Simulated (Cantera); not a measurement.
A perfectly stirred reactor is fed with 3.84 % C2H4, 20.2 % O2, 76.0 % N2, equivalence ratio 0.57, at 1.97 atm; it is adiabatic with a 300 K inlet, and is followed from long to short residence time, starting on the burning branch (τ in s: 0.024, 0.011, 0.0051, 0.0024, 0.0011, 0.00051, 0.00023, 0.00011, 5e-05).

Detailed kinetics in Cantera: GRI-Mech 3.0 (53 species, 325 reactions). GRI-Mech 3.0 was tuned for natural gas; its chemistry of ethylene as a main component is partial and can be far from experiment.

x: mole fraction; the columns are a selection and need not sum to one.

```tsv
τ (s)	T (K)	x C2H4	x O2	x CO2	x NO	x CH2
0.024	1740	1.21e-5	0.0868	0.0758	1.60e-5	2.71e-8
0.011	1733	1.90e-5	0.0869	0.0752	1.40e-5	5.74e-8
0.0051	1722	2.94e-5	0.0872	0.0743	1.16e-5	1.19e-7
0.0024	1706	4.54e-5	0.0877	0.0728	9.44e-6	2.43e-7
0.0011	1680	7.33e-5	0.0887	0.0703	7.76e-6	5.02e-7
0.00051	1640	___	0.0905	0.0662	___	___
0.00023	1573	___	0.0942	___	___	___
0.00011	300	0.0384	0.202	<1e-12	<1e-12	<1e-12
5.0e-5	300	0.0384	0.202	<1e-12	<1e-12	<1e-12
```

Task: Complete the blanks.

Result: 
- 0.00051, x C2H4: 0.000125
- 0.00051, x NO: 6.35e-6
- 0.00051, x CH2: 1.01e-6
- 0.00023, x C2H4: 0.000253
- 0.00023, x CO2: 0.0587
- 0.00023, x NO: 4.34e-6
- 0.00023, x CH2: 2.08e-6
